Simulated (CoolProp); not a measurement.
A single-stage vapour-compression cycle with R1234yf: evaporating at 306.15 K (dew point), condensing at 344.15 K (bubble point), superheat 8 K, subcooling 2 K, compressor efficiency 0.85, no pressure losses. Each further row changes one setting.

Computed with CoolProp (reference Helmholtz-energy equation of state, Lemmon 2022).

```tsv
case	cooling COP	pressure ratio	discharge temperature (K)	refrigerating effect (kJ/kg)	volumetric capacity (kJ/m³)
as stated	4.82	2.46	352.1	91.9	4140
evaporating temperature 311.15 K	5.84	2.16	352.2	94.9	4900
condensing temperature 339.15 K	5.93	2.21	346.9	100	4520
subcooling 7 K	5.28	2.46	352.1	101	4530
superheat 18 K	5.02	2.46	360.8	103	4370
compressor efficiency 0.75	4.25	2.46	353.8	91.9	4140
```
